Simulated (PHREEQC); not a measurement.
Predominance of Mn at 25 °C: total Mn 0.0001 mol/kgw, in an inert sodium salt; pH is set by adding NaOH or an inert acid, and the ionic strength runs from 0.10 to 0.63 mol/kgw over the map. No CO2 enters from the air. The second axis is log10 of total C(4) in mol/kgw; Mn is present as Mn(2), closed to oxygen. The run lets Rhodochrosite, Pyrochroite precipitate or redissolve, and no other solid.  Each point names the form that holds most of the Mn.

The numbers come from PHREEQC with the ion-association model, wateq4f.dat.

```
log total C(4) | pH from 1 to 13 in steps of 0.75
    -1 | 1 1 1 1 1 1 1 3 3 3 3 3 3 3 3 2 2
  -1.5 | 1 1 1 1 1 1 1 3 3 3 3 3 3 3 3 2 2
    -2 | 1 1 1 1 1 1 1 1 3 3 3 3 3 3 3 2 2
  -2.5 | 1 1 1 1 1 1 1 1 3 3 3 3 3 3 3 2 2
    -3 | 1 1 1 1 1 1 1 1 1 3 3 3 3 3 2 2 2
  -3.5 | 1 1 1 1 1 1 1 1 1 3 3 3 3 3 2 2 2
    -4 | 1 1 1 1 1 1 1 1 1 1 3 3 3 2 2 2 2
  -4.5 | 1 1 1 1 1 1 1 1 1 1 1 1 1 2 2 2 2
    -5 | 1 1 1 1 1 1 1 1 1 1 1 1 2 2 2 2 2
  -5.5 | 1 1 1 1 1 1 1 1 1 1 1 1 2 2 2 2 2
    -6 | 1 1 1 1 1 1 1 1 1 1 1 1 2 2 2 2 2
  -6.5 | 1 1 1 1 1 1 1 1 1 1 1 1 2 2 2 2 2
    -7 | 1 1 1 1 1 1 1 1 1 1 1 1 2 2 2 2 2
```

Key: 1 = Mn+2, 2 = Pyrochroite (solid), 3 = Rhodochrosite (solid).

Phases and species missing from the database can't appear, and slow reactions may keep a real system off this map.
